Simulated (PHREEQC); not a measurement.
Solution (25 °C): 0.094 mol/kgw CsBr and 0.14 mol/kgw NaHSO4. Closed to the air; pH follows from the charge balance.

The numbers come from PHREEQC with the ion-association model, wateq4f.dat.

Each row changes one thing in this solution. No solid was allowed to form.

```json
[
 {"case": "as made", "pH": "1.33", "ionic strength (mol/kgw)": "0.337", "Na+ (mol/kgw)": "0.132", "HSO4- (mol/kgw)": "0.0804", "SO4-2 (mol/kgw)": "0.0514", "NaSO4- (mol/kgw)": "0.00821", "SI of Mirabilite (Na2SO4:10H2O)": "-2.88"},
 {"case": "temperature from 25 to 10 °C", "pH": "1.29", "ionic strength (mol/kgw)": "0.349", "Na+ (mol/kgw)": "0.132", "HSO4- (mol/kgw)": "0.0741", "SO4-2 (mol/kgw)": "0.0575", "NaSO4- (mol/kgw)": "0.00843", "SI of Mirabilite (Na2SO4:10H2O)": "-2.08"},
 {"case": "diluted 5-fold with water", "pH": "1.85", "ionic strength (mol/kgw)": "0.0788", "Na+ (mol/kgw)": "0.0271", "HSO4- (mol/kgw)": "0.0111", "SO4-2 (mol/kgw)": "0.0160", "NaSO4- (mol/kgw)": "0.000870", "SI of Mirabilite (Na2SO4:10H2O)": "-4.42"},
 {"case": "NaHSO4 from 0.14 to 0.07 mol/kgw", "pH": "1.55", "ionic strength (mol/kgw)": "0.229", "Na+ (mol/kgw)": "0.0670", "HSO4- (mol/kgw)": "0.0344", "SO4-2 (mol/kgw)": "0.0325", "NaSO4- (mol/kgw)": "0.00303", "SI of Mirabilite (Na2SO4:10H2O)": "-3.57"},
 {"case": "temperature from 25 to 90 °C", "pH": "1.62", "ionic strength (mol/kgw)": "0.287", "Na+ (mol/kgw)": "0.135", "HSO4- (mol/kgw)": "0.108", "SO4-2 (mol/kgw)": "0.0264", "NaSO4- (mol/kgw)": "0.00535", "SI of Mirabilite (Na2SO4:10H2O)": "-5.72"},
 {"case": "CsBr from 0.094 to 0.188 mol/kgw", "pH": "1.33", "ionic strength (mol/kgw)": "0.435", "Na+ (mol/kgw)": "0.132", "HSO4- (mol/kgw)": "0.0787", "SO4-2 (mol/kgw)": "0.0534", "NaSO4- (mol/kgw)": "0.00782", "SI of Mirabilite (Na2SO4:10H2O)": "-2.93"},
 {"case": "temperature from 25 to 70 °C", "pH": "1.52", "ionic strength (mol/kgw)": "0.300", "Na+ (mol/kgw)": "0.134", "HSO4- (mol/kgw)": "0.100", "SO4-2 (mol/kgw)": "0.0333", "NaSO4- (mol/kgw)": "0.00640", "SI of Mirabilite (Na2SO4:10H2O)": "-4.93"},
 {"case": "0.03 mol/kgw CO2 added", "pH": "1.33", "ionic strength (mol/kgw)": "0.337", "Na+ (mol/kgw)": "0.132", "HSO4- (mol/kgw)": "0.0804", "SO4-2 (mol/kgw)": "0.0514", "NaSO4- (mol/kgw)": "0.00821", "SI of Mirabilite (Na2SO4:10H2O)": "-2.88"},
 {"case": "CsBr replaced by CsI at the same molality", "pH": "1.33", "ionic strength (mol/kgw)": "0.337", "Na+ (mol/kgw)": "0.132", "HSO4- (mol/kgw)": "0.0804", "SO4-2 (mol/kgw)": "0.0514", "NaSO4- (mol/kgw)": "0.00821", "SI of Mirabilite (Na2SO4:10H2O)": "-2.88"}
]
```

Constants without temperature data keep their 25 °C values here.
